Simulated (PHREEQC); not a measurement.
PHREEQC input (ion-association model, phreeqc.dat):

```
SOLUTION 1
  temp 10
  units mol/kgw
  pH 7 charge
  S(6) 0.29
  K 0.58
  Cl 0.00162
  Al 0.00054
  Li 0.00042
END
```

Output (species under 1e-12 mol/kgw left out):

```
Initial solution 1.

-----------------------------Solution composition------------------------------

	Elements           Molality       Moles

	Al                5.400e-04   5.400e-04
	Cl                1.620e-03   1.620e-03
	K                 5.800e-01   5.800e-01
	Li                4.200e-04   4.200e-04
	S(6)              2.900e-01   2.900e-01

----------------------------Description of solution----------------------------

                                       pH  =   6.445      Charge balance
                                       pe  =   4.000
    Specific Conductance (µS/cm,  10°C)  = 28177
                        Density (g/cm³)  =   1.03948
                               Volume (L)  =   1.01072
                        Activity of water  =   0.987
                 Ionic strength (mol/kgw)  =   6.907e-01
                       Mass of water (kg)  =   1.000e+00
                 Total alkalinity (eq/kg)  =   4.200e-04
                       Temperature (°C)  =  10.00
                  Electrical balance (eq)  =   0.000e+00
 Percent error, 100*(Cat-|An|)/(Cat+|An|)  =   0.00
                               Iterations  =  10
                                  Total H  = 1.110129e+02
                                  Total O  = 5.666664e+01

----------------------------Distribution of species----------------------------

                                               Log       Log       Log    mole V
   Species          Molality    Activity  Molality  Activity     Gamma  cm³/mol

   H+              4.737e-07   3.591e-07    -6.325    -6.445    -0.120      0.00
   OH-             1.318e-08   8.084e-09    -7.880    -8.092    -0.212     -3.61
   H2O             5.551e+01   9.867e-01     1.744    -0.006     0.000     18.02
Al            5.400e-04
   Al(SO4)2-       1.772e-04   1.153e-04    -3.752    -3.938    -0.186     (0)
   AlSO4+          1.623e-04   1.057e-04    -3.790    -3.976    -0.186     (0)
   Al(OH)2+        8.309e-05   5.644e-05    -4.080    -4.248    -0.168     (0)
   AlOH+2          5.165e-05   1.100e-05    -4.287    -4.959    -0.672    -26.20
   Al(OH)4-        4.667e-05   3.039e-05    -4.331    -4.517    -0.186     (0)
   Al+3            1.336e-05   1.104e-06    -4.874    -5.957    -1.083    -39.45
   Al(OH)3         5.731e-06   6.719e-06    -5.242    -5.173     0.069     (0)
   AlHSO4+2        9.424e-12   3.041e-12   -11.026   -11.517    -0.491     (0)
Cl            1.620e-03
   Cl-             1.620e-03   1.030e-03    -2.790    -2.987    -0.197     18.05
K             5.800e-01
   K+              4.902e-01   3.079e-01    -0.310    -0.512    -0.202      9.09
   KSO4-           8.980e-02   6.100e-02    -1.047    -1.215    -0.168     34.19
Li            4.200e-04
   Li+             3.593e-04   2.500e-04    -3.445    -3.602    -0.158     -0.32
   LiSO4-          6.073e-05   4.053e-05    -4.217    -4.392    -0.176     (0)
S(6)          2.900e-01
   SO4-2           1.996e-01   3.714e-02    -0.700    -1.430    -0.730     14.36
   KSO4-           8.980e-02   6.100e-02    -1.047    -1.215    -0.168     34.19
   Al(SO4)2-       1.772e-04   1.153e-04    -3.752    -3.938    -0.186     (0)
   AlSO4+          1.623e-04   1.057e-04    -3.790    -3.976    -0.186     (0)
   LiSO4-          6.073e-05   4.053e-05    -4.217    -4.392    -0.176     (0)
   HSO4-           1.267e-06   9.550e-07    -5.897    -6.020    -0.123     39.53
   AlHSO4+2        9.424e-12   3.041e-12   -11.026   -11.517    -0.491     (0)

------------------------------Saturation indices-------------------------------

  Phase               SI** log IAP   log K(283 K,   1 atm)

  Al(OH)3(a)        1.53     13.36   11.83  Al(OH)3
  Alunite          16.84     17.39    0.55  KAl3(SO4)2(OH)6
  Gibbsite          4.36     13.36    9.00  Al(OH)3
  H2(g)           -20.92    -23.97   -3.05  H2
  H2O(g)           -1.92     -0.01    1.91  H2O
  O2(g)           -46.78    -49.55   -2.77  O2
  Sylvite          -4.32     -3.50    0.82  KCl

**For a gas, SI = log10(fugacity). Fugacity = pressure * phi / 1 atm.
  For ideal gases, phi = 1.
```

Precipitation was switched off in this run. Examples of supersaturated solids here: Al(OH)3(a), Gibbsite (slow to form). Others may be too. Species that the database lacks are ignored. Constants without temperature data keep their 25 °C values here. Rows of some solids may be left out of the saturation table. The pe isn't typed and stays at its default of 4, so the indices of metals, sulfur and redox gases mean little. Solids whose constants lack an enthalpy keep their 25 °C log K in the table.
